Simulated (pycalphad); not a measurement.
Source of the numbers: pycalphad with the COST 507 light-alloy database (1999); pressure 1 atm. The data set is of 1999 and partly superseded.

## Al-14.91Si-0.3422C (wt.%): equilibrium cooling sequence

```
T (K)                       phases above                     phases below
-------  -------------------------------  -------------------------------
1822.2                    AL4C3 + liquid         AL4C3 + AL8SIC7 + liquid
1819.0          AL4C3 + AL8SIC7 + liquid                 AL8SIC7 + liquid
1468.8                  AL8SIC7 + liquid       AL4SIC4 + AL8SIC7 + liquid
1461.4        AL4SIC4 + AL8SIC7 + liquid                 AL4SIC4 + liquid
892.1                   AL4SIC4 + liquid           AL4SIC4 + CSI + liquid
885.4             AL4SIC4 + CSI + liquid  AL4SIC4 + diamond (Si) + liquid
850.1    AL4SIC4 + diamond (Si) + liquid     AL4SIC4 + diamond (Si) + fcc
698 ± 1     AL4SIC4 + diamond (Si) + fcc     AL8SIC7 + diamond (Si) + fcc
```

Changes were sought between steps of 75 K, so a narrower field can be missed. At the top of the range, 1850 K, the alloy is not yet fully liquid: it holds liquid + AL4C3.

Database names, with the compositions (at.%) that they take in these runs: AL4C3: Al 56 C 43 Si 1; AL8SIC7: Al 50 C 44 Si 6; AL4SIC4: Al 44 C 44 Si 11.
